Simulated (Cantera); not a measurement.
Predominance diagram of Ti at 1875 K against the partial pressures of O2 and CO (log10, bar). Standard-state values (1 bar) from the NASA 1993 polynomials, evaluated with Cantera. Candidates: Ti(β), TiC(s), TiO(s), TiO2(rutile), Ti2O3(s), Ti3O5(s), Ti4O7(s). Only these pure phases compete in this equilibrium. TiC, TiO: taken at fixed stoichiometry. Not in the tables: Magnéli phases beyond Ti4O7, TiC-TiO solid solutions.

### Question
Which phase is stable at these pairs, and which metal-bearing vapour leads over it? (-7.4, -1.4); (-12.5, 1); (0.2, -11); (-12.5, -7.4); (-5.7, -9.8); (-9.9, -1.4); (-8.3, -6.2)

### Answer
```tsv
log p(O2)	log p(CO)	phase	chief vapour	log p (bar)
-7.4	-1.4	TiO2(rutile)	TiO2	-7.7
-12.5	1	Ti3O5(s)	TiO	-8.0
0.2	-11	TiO2(rutile)	TiO2	-7.7
-12.5	-7.4	Ti3O5(s)	TiO	-8.0
-5.7	-9.8	TiO2(rutile)	TiO2	-7.7
-9.9	-1.4	Ti4O7(s)	TiO2	-7.8
-8.3	-6.2	TiO2(rutile)	TiO2	-7.7
```
